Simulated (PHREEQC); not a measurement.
PHREEQC input (ion-association model, wateq4f.dat):

```
SOLUTION 1
  temp 25
  units mmol/kgw
  pH 7 charge
  Cs 18
  Si 0.044
  C(4) 0.032
  K 0.064
END
```

Output (species under 1e-08 mol/kgw left out):

```
Initial solution 1.

-----------------------------Solution composition------------------------------

	Elements           Molality       Moles

	C(4)              3.200e-05   3.200e-05
	Cs                1.800e-02   1.800e-02
	K                 6.400e-05   6.400e-05
	Si                4.400e-05   4.400e-05

----------------------------Description of solution----------------------------

                                       pH  =  12.194      Charge balance
                                       pe  =   4.000
                        Activity of water  =   0.999
                 Ionic strength (mol/kgw)  =   1.810e-02
                       Mass of water (kg)  =   1.000e+00
                 Total alkalinity (eq/kg)  =   1.806e-02
                       Total CO2 (mol/kg)  =   3.200e-05
                       Temperature (°C)  =  25.00
                  Electrical balance (eq)  =  -1.388e-17
 Percent error, 100*(Cat-|An|)/(Cat+|An|)  =  -0.00
                               Iterations  =  11
                                  Total H  = 1.110305e+02
                                  Total O  = 5.552444e+01

----------------------------Distribution of species----------------------------

                                               Log       Log       Log    mole V
   Species          Molality    Activity  Molality  Activity     Gamma  cm³/mol

   OH-             1.795e-02   1.565e-02    -1.746    -1.805    -0.059     (0)
   H2O             5.551e+01   9.994e-01     1.744    -0.000     0.000     18.07
C(4)          3.200e-05
   CO3-2           3.171e-05   1.903e-05    -4.499    -4.720    -0.222     (0)
   HCO3-           2.947e-07   2.594e-07    -6.531    -6.586    -0.055     (0)
Cs            1.800e-02
   Cs+             1.800e-02   1.576e-02    -1.745    -1.802    -0.058     (0)
K             6.400e-05
   K+              6.400e-05   5.585e-05    -4.194    -4.253    -0.059     (0)
Si            4.400e-05
   H3SiO4-         3.797e-05   3.320e-05    -4.421    -4.479    -0.058     (0)
   H2SiO4-2        5.886e-06   3.534e-06    -5.230    -5.452    -0.222     (0)
   H4SiO4          1.433e-07   1.439e-07    -6.844    -6.842     0.002     (0)

------------------------------Saturation indices-------------------------------

  Phase               SI** log IAP   log K(298 K,   1 atm)

  Chalcedony       -3.29     -6.84   -3.55  SiO2
  CO2(g)          -10.96    -12.43   -1.47  CO2
  Cristobalite     -3.25     -6.84   -3.59  SiO2
  H2(g)           -32.39    -35.54   -3.15  H2
  H2O(g)           -1.51     -0.00    1.51  H2O
  O2(g)           -18.41    -21.30   -2.89  O2
  Quartz           -2.86     -6.84   -3.98  SiO2
  Silicagel        -3.82     -6.84   -3.02  SiO2
  SiO2(a)          -4.13     -6.84   -2.71  SiO2

**For a gas, SI = log10(fugacity). Fugacity = pressure * phi / 1 atm.
  For ideal gases, phi = 1.
```

No solid was allowed to form. Rows of some solids may be left out of the saturation table. The pe isn't typed and stays at its default of 4, so the indices of metals, sulfur and redox gases mean little.
